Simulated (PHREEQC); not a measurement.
Part of a PHREEQC output (ion-association model, phreeqc.dat) (species under 1e-09 mol/kgw left out):

```
Initial solution 1.

-----------------------------Solution composition------------------------------

	Elements           Molality       Moles

	Cl                8.910e-03   8.910e-03
	Cu(2)             1.600e-01   1.600e-01
	Fe(3)             2.970e-03   2.970e-03
	N(5)              3.200e-01   3.200e-01

----------------------------Description of solution----------------------------

                                       pH  =   2.792      Charge balance
                                       pe  =   4.000
    Specific Conductance (µS/cm,  20°C)  = 23281
                        Density (g/cm³)  =   1.02297
                               Volume (L)  =   1.00739
                        Activity of water  =   0.992
                 Ionic strength (mol/kgw)  =   4.939e-01
                       Mass of water (kg)  =   1.000e+00
                 Total alkalinity (eq/kg)  =  -5.940e-03
                       Temperature (°C)  =  20.00
                  Electrical balance (eq)  =   1.032e-16
 Percent error, 100*(Cat-|An|)/(Cat+|An|)  =   0.00
                               Iterations  =  12
                                  Total H  = 1.110166e+02
                                  Total O  = 5.646832e+01

----------------------------Distribution of species----------------------------

                                               Log       Log       Log    mole V
   Species          Molality    Activity  Molality  Activity     Gamma  cm³/mol

   H+              2.106e-03   1.613e-03    -2.677    -2.792    -0.116      0.00
   H2O             5.551e+01   9.916e-01     1.744    -0.004     0.000     18.05
Cl            8.910e-03
   Cl-             8.163e-03   5.329e-03    -2.088    -2.273    -0.185     18.50
   CuCl+           6.900e-04   4.507e-04    -3.161    -3.346    -0.185      2.95
   FeCl+2          5.344e-05   1.167e-05    -4.272    -4.933    -0.661     (0)
   CuCl2           1.090e-06   1.221e-06    -5.963    -5.913     0.049     24.79
   FeCl2+          4.775e-07   3.264e-07    -6.321    -6.486    -0.165     (0)
Cu(2)         1.600e-01
   Cu+2            1.593e-01   4.030e-02    -0.798    -1.395    -0.597    -25.45
   CuCl+           6.900e-04   4.507e-04    -3.161    -3.346    -0.185      2.95
   CuCl2           1.090e-06   1.221e-06    -5.963    -5.913     0.049     24.79
   CuOH+           3.793e-07   2.477e-07    -6.421    -6.606    -0.185     (0)
   Cu2(OH)2+2      5.558e-08   1.621e-08    -7.255    -7.790    -0.535     (0)
Fe(3)         2.970e-03
   FeOH+2          1.148e-03   2.506e-04    -2.940    -3.601    -0.661     (0)
   Fe+3            9.364e-04   8.519e-05    -3.029    -4.070    -1.041     (0)
   Fe2(OH)2+4      2.885e-04   2.086e-06    -3.540    -5.681    -2.141     (0)
   Fe3(OH)4+5      6.486e-05   2.930e-08    -4.188    -7.533    -3.345     (0)
   Fe(OH)2+        6.057e-05   4.206e-05    -4.218    -4.376    -0.158     (0)
   FeCl+2          5.344e-05   1.167e-05    -4.272    -4.933    -0.661     (0)
   FeCl2+          4.775e-07   3.264e-07    -6.321    -6.486    -0.165     (0)
   Fe(OH)3         2.382e-09   2.668e-09    -8.623    -8.574     0.049     (0)
N(5)          3.200e-01
   NO3-            3.200e-01   1.972e-01    -0.495    -0.705    -0.210     29.65

------------------------------Saturation indices-------------------------------

  Phase               SI** log IAP   log K(293 K,   1 atm)

  Fe(OH)3(a)       -0.59      4.30    4.89  Fe(OH)3
  Goethite          5.12      4.30   -0.82  FeOOH
  H2(g)           -13.62    -16.71   -3.09  H2
  H2O(g)           -1.64     -0.00    1.63  H2O
  Hematite         12.23      8.60   -3.62  Fe2O3
  O2(g)           -57.75    -60.60   -2.85  O2

**For a gas, SI = log10(fugacity). Fugacity = pressure * phi / 1 atm.
  For ideal gases, phi = 1.
```

What share of the Cl does its main species hold, and what mean charge does dissolved Cl carry?

Cl- holds 92 % of the Cl; over all its species the charge per Cl is -0.83.

This is a speciation only: nothing precipitates in the calculation. Examples of supersaturated solids here: Hematite (slow to form), Goethite (slow to form). Others may be too. Complexes and solids missing from the database can't appear. Rows of some solids may be left out of the saturation table. The pe isn't typed and stays at its default of 4, so the indices of metals, sulfur and redox gases mean little.
